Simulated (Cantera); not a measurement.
A closed system holds: 1 mol SiO₂, a varied amount of H₂, 22 mol N₂, equilibrated at 4.00 bar.

These are equilibrium values from Cantera (NASA tables, ideal gas, pure condensed phases), not measurements of a reactor. Candidate condensed phases: H₂O, Si, SiO₂, Si₂N₂O, Si₃N₄; 35 gas species. N₂ is the only nitrogen source here; it is nearly inert below about 1500 K, so the nitride shown seldom forms there in practice. Mutual solubility and eutectic melting of coexisting phases are not modelled. The tables hold silica as quartz up to 1696 K and as liquid above; real silica turns to tridymite and cristobalite and melts near 1996 K. Kinetics and transport are ignored.

Task: What condenses at these points (T in °C, n(H₂) in mol): (1650, 310); (1450, 160); (1650, 390); (850, 160); (1650, 490); (950, 200)?

Result: 
| T (°C) | n(H₂) in mol | condensed phases | Si condensed (%) |
|---|---|---|---|
| 1650 | 310 | SiO₂ | 27.3 |
| 1450 | 160 | SiO₂ + Si₂N₂O | 97.7 |
| 1650 | 390 | SiO₂ | 9.1 |
| 850 | 160 | SiO₂ + Si₂N₂O | 100.0 |
| 1650 | 490 | gas only | 0.0 |
| 950 | 200 | SiO₂ + Si₂N₂O | 100.0 |
